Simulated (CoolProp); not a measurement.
A single-stage vapour-compression cycle with the fluid: evaporating at 228.15 K (dew point), condensing at 277.15 K (bubble point), superheat 10 K, subcooling 5 K, compressor efficiency 0.7, no pressure losses. The same conditions are run with several fluids, on thermodynamics alone (safety and materials aside).

The numbers come from the reference Helmholtz-energy equation of state of each fluid (n-perfluorobutane: Gao 2022; 1-butene: Lemmon 2005; ethane: Bücker 2006; R227EA: Lemmon 2016; ammonia: Gao 2020; R1234ze(E): Thol 2016) in CoolProp.

```json
[
 {"fluid": "n-perfluorobutane", "cooling COP": "2.48", "pressure ratio": "10.8", "discharge temperature (K)": "277.2", "refrigerating effect (kJ/kg)": "71.2", "volumetric capacity (kJ/m³)": "103"},
 {"fluid": "1-butene", "cooling COP": "2.83", "pressure ratio": "8.97", "discharge temperature (K)": "324.8", "refrigerating effect (kJ/kg)": "347", "volumetric capacity (kJ/m³)": "165"},
 {"fluid": "ethane", "cooling COP": "2.40", "pressure ratio": "(withheld)", "discharge temperature (K)": "(withheld)", "refrigerating effect (kJ/kg)": "306", "volumetric capacity (kJ/m³)": "3420"},
 {"fluid": "R227EA", "cooling COP": "2.67", "pressure ratio": "9.31", "discharge temperature (K)": "294.0", "refrigerating effect (kJ/kg)": "103", "volumetric capacity (kJ/m³)": "219"},
 {"fluid": "ammonia", "cooling COP": "2.59", "pressure ratio": "9.14", "discharge temperature (K)": "(withheld)", "refrigerating effect (kJ/kg)": "1230", "volumetric capacity (kJ/m³)": "(withheld)"},
 {"fluid": "R1234ze(E)", "cooling COP": "(withheld)", "pressure ratio": "8.96", "discharge temperature (K)": "311.8", "refrigerating effect (kJ/kg)": "161", "volumetric capacity (kJ/m³)": "263"}
]
```

Problem. Complete the blanks.

Solution. 
- ethane, pressure ratio: 3.99
- ethane, discharge temperature (K): 328.7
- ammonia, discharge temperature (K): 455.9
- ammonia, volumetric capacity (kJ/m³): 583
- R1234ze(E), cooling COP: 2.76

The compression ends wet for: n-perfluorobutane.
